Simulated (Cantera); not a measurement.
Feed: 1 mol SiC, 0.96 mol CO2, 7.4 mol N2, at 1330 Pa.

Method: chemical equilibrium by Gibbs-energy minimisation in Cantera with the NASA 1993 tables (ideal gas, pure condensed phases). Candidate condensed phases: C, Si, SiC, SiO2, Si2N2O, Si3N4; 34 gas species. N2 is the only nitrogen source here; it is nearly inert below about 1500 K, so the nitride shown seldom forms there in practice. Mutual solubility and eutectic melting of coexisting phases are not modelled. The tables hold silica as quartz up to 1696 K and as liquid above; real silica turns to tridymite and cristobalite and melts near 1996 K. Rates play no part.

log p: log10 of the partial pressure in bar; n: condensed amount in mol.

```csv
T (K),log p N2,log p CO,log p CO2,log p SiO,n C(graphite),n SiO2(β-quartz),n Si2N2O(s)
1048,-1.88,-3.62,-7.90,-12.62,1.83,0.858,0.0710
1073,-1.89,-3.42,-7.69,-12.03,1.75,0.804,0.0982
1098,-1.89,-3.23,-7.49,-11.46,1.62,0.721,0.140
1123,-1.91,-3.04,-7.30,-10.92,1.43,0.596,0.202
1148,-1.92,…,…,…,…,…,…
1173,-1.94,…,-6.96,…,…,…,…
1198,-1.96,-2.64,-7.00,-9.48,0.540,0,0.500
1223,-1.96,-2.64,-7.15,-9.10,0.540,0,0.500
1248,-1.96,-2.64,-7.29,-8.75,0.540,0,0.500
1273,-1.96,-2.64,-7.43,-8.40,0.540,0,0.500
```

Q: Fill in the missing entries.

A: 
- 1173, log p CO: -2.70
- 1173, log p SiO: -9.90
- 1173, n C(graphite): 0.745
- 1173, n SiO2(β-quartz): 0.137
- 1173, n Si2N2O(s): 0.432
- 1148, log p CO: -2.87
- 1148, log p CO2: -7.13
- 1148, log p SiO: -10.40
- 1148, n C(graphite): 1.15
- 1148, n SiO2(β-quartz): 0.410
- 1148, n Si2N2O(s): 0.295
